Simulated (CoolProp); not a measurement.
A single-stage vapour-compression cycle with the fluid: evaporating at 285.15 K (dew point), condensing at 336.15 K (bubble point), superheat 0 K, subcooling 2 K, compressor efficiency 0.6, no pressure losses. The same conditions are run with several fluids, on thermodynamics alone (safety and materials aside).

Values from CoolProp's reference Helmholtz-energy equation of state of each fluid (R1234ze(Z): Akasaka 2019; R114: Platzer 1990; isopentane: Lemmon 2006; diethyl ether: Thol 2014; R236EA: Rui 2013; sulfur dioxide: Gao 2016). The equations of Platzer and Polt are older, rougher fits.

```csv
fluid,cooling COP,pressure ratio,discharge temperature (K),refrigerating effect (kJ/kg),volumetric capacity (kJ/m³)
R1234ze(Z),2.71,5.06,357.3,?,840
R114,2.52,4.52,339.8,?,872
isopentane,2.67,?,?,240,427
diethyl ether,2.71,5.97,346.6,261,354
R236EA,?,5.11,339.8,99.5,?
sulfur dioxide,2.79,4.80,451.1,300,?
```

Question: Fill in the missing entries.

Answer: 
- R1234ze(Z), refrigerating effect (kJ/kg): 149
- R114, refrigerating effect (kJ/kg): 83.2
- isopentane, pressure ratio: 5.24
- isopentane, discharge temperature (K): 342.2
- R236EA, cooling COP: 2.49
- R236EA, volumetric capacity (kJ/m³): 860
- sulfur dioxide, volumetric capacity (kJ/m³): 2120
